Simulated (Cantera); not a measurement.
Input (Python, Cantera) and output of one run.

```python
import numpy as np
import cantera as ct

gas_names = """
    C6H6 H2 K CO
""".split()
cond_names = """
    KOH(a) KOH(b) KOH(L)
""".split()


# ... load() reads the species with a 1 bar reference pressure and builds the phases ...
species = {s.name: s for s in load("nasa_gas.yaml", gas_names) + load("nasa_condensed.yaml", cond_names)}
# Each term lists the table entries of one substance; the one whose range holds T is used.
reactions = {
    'C6H6(g) + 6 KOH = 6 H2(g) + 6 K(g) + 6 CO(g)':
        [(-1, ['C6H6']), (-6, ['KOH(a)', 'KOH(b)', 'KOH(L)']), (6, ['H2']), (6, ['K']), (6, ['CO'])],
}


def pick(names, T):
    return next(species[n] for n in names if species[n].thermo.min_temp <= T <= species[n].thermo.max_temp)


results = []
for label, terms in reactions.items():
    print(label)
    print("     T/K   dH/kJ  dS/(J/K)   dG/kJ   log10 K")
    for T in [300, 900, 1000, 1100, 1200, 1300, 1400]:
        used = [(nu, pick(names, T)) for nu, names in terms]
        dH = sum(nu * s.thermo.h(T) for nu, s in used) / 1e6
        dS = sum(nu * s.thermo.s(T) for nu, s in used) / 1e3
        dG = dH - T * dS / 1e3
        logK = -dG * 1e6 / (ct.gas_constant * T * np.log(10))
        results.append((label, T, dH, dS, dG, logK, [s.name for _, s in used]))
        print(f"{T:8g} {dH:8.1f} {dS:8.1f} {dG:8.1f} {logK:8.2f}")
```

Output:

```
C6H6(g) + 6 KOH = 6 H2(g) + 6 K(g) + 6 CO(g)
     T/K   dH/kJ  dS/(J/K)   dG/kJ   log10 K
     300   2336.3   2189.4   1679.5  -292.42
     900   2163.6   1908.2    446.2   -25.90
    1000   2143.4   1887.0    256.4   -13.39
    1100   2122.8   1867.4     68.7    -3.26
    1200   2102.1   1849.3   -117.1     5.10
    1300   2081.3   1832.7   -301.2    12.10
    1400   2060.4   1817.2   -483.7    18.05
```

Standard-state values (1 bar) from the NASA 1993 polynomials, evaluated with Cantera. Condensed species are held in their standard states even where they would react or evaporate.
